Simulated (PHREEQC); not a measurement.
Part of a PHREEQC output (ion-association model, phreeqc.dat) (species under 1e-09 mol/kgw left out):

```
Initial solution 1.

-----------------------------Solution composition------------------------------

	Elements           Molality       Moles

	Cl                3.900e-04   3.900e-04
	K                 6.000e-03   6.000e-03
	P                 6.000e-03   6.000e-03

----------------------------Description of solution----------------------------

                                       pH  =   3.678      Charge balance
                                       pe  =   4.000
    Specific Conductance (µS/cm,  25°C)  = 694
                        Density (g/cm³)  =   0.99761
                               Volume (L)  =   1.00323
                        Activity of water  =   1.000
                 Ionic strength (mol/kgw)  =   6.228e-03
                       Mass of water (kg)  =   1.000e+00
                 Total alkalinity (eq/kg)  =  -3.900e-04
                       Temperature (°C)  =  25.00
                  Electrical balance (eq)  =   6.863e-16
 Percent error, 100*(Cat-|An|)/(Cat+|An|)  =   0.00
                               Iterations  =  10
                                  Total H  = 1.110248e+02
                                  Total O  = 5.553022e+01

----------------------------Distribution of species----------------------------

                                               Log       Log       Log    mole V
   Species          Molality    Activity  Molality  Activity     Gamma  cm³/mol

   H+              2.263e-04   2.099e-04    -3.645    -3.678    -0.033      0.00
   H2O             5.551e+01   9.998e-01     1.744    -0.000     0.000     18.07
Cl            3.900e-04
   Cl-             3.900e-04   3.584e-04    -3.409    -3.446    -0.037     18.12
K             6.000e-03
   K+              6.000e-03   5.512e-03    -2.222    -2.259    -0.037      9.05
   KHPO4-          1.854e-08   1.709e-08    -7.732    -7.767    -0.035     38.16
P             6.000e-03
   H2PO4-          5.832e-03   5.376e-03    -2.234    -2.270    -0.035     33.26
   H3PO4           1.659e-04   1.662e-04    -3.780    -3.779     0.001     47.41
   HPO4-2          2.208e-06   1.590e-06    -5.656    -5.799    -0.143      6.89
   KHPO4-          1.854e-08   1.709e-08    -7.732    -7.767    -0.035     38.16

------------------------------Saturation indices-------------------------------

  Phase               SI** log IAP   log K(298 K,   1 atm)

  H2(g)           -15.40    -18.51   -3.10  H2
  H2O(g)           -1.50     -0.00    1.50  H2O
  O2(g)           -52.48    -55.37   -2.89  O2
  Sylvite          -6.60     -5.70    0.90  KCl

**For a gas, SI = log10(fugacity). Fugacity = pressure * phi / 1 atm.
  For ideal gases, phi = 1.
```

Q: What share of the P does its main species hold, and what mean charge does dissolved P carry?

A: H2PO4- holds 97 % of the P; over all its species the charge per P is -0.97.

This is a speciation only: nothing precipitates in the calculation. Rows of some solids may be left out of the saturation table. The pe isn't typed and stays at its default of 4, so the indices of metals, sulfur and redox gases mean little.
